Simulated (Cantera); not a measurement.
Charge: 1 mol acetone, 0.12 mol NH₃, 0.27 mol CO₂, at 848.15 K and 42.0 bar.

Cantera equilibrium calculation (NASA polynomials, part measured and part estimated; ideal gas, pure solids and liquids). Candidate condensed phases: C, C₆H₆, C₇H₈, C₈H₁₈, H₂O; 136 gas species. The feed counts by its element totals alone. The ideal-gas law is rough above about 30 bar. Kinetics and transport are ignored.

Base state: H₂O 0.377, CH₄ 0.368, H₂ 0.117, CO₂ 0.104, N₂ 0.0230, CO 0.0104, NH₃ 0.000481, C₂H₆ 4.27e-5 (mole fractions); condensed: C(graphite).

Question: What changes in the equilibrium state with this change: acetone replaced by C₂H₅OH?

Answer: 
| species | before | after |
|---|---|---|
| H₂O | 0.377 | 0.377 |
| CH₄ | 0.368 | 0.368 |
| H₂ | 0.117 | 0.117 |
| NH₃ | 0.000481 | 0.000481 |
| N₂ | 0.0230 | 0.0230 |
| CO | 0.0104 | 0.0104 |
| CO₂ | 0.104 | 0.104 |
| C₂H₆ | 4.27e-5 | 4.27e-5 |
| C(graphite), mol | 2.02 | 1.02 |
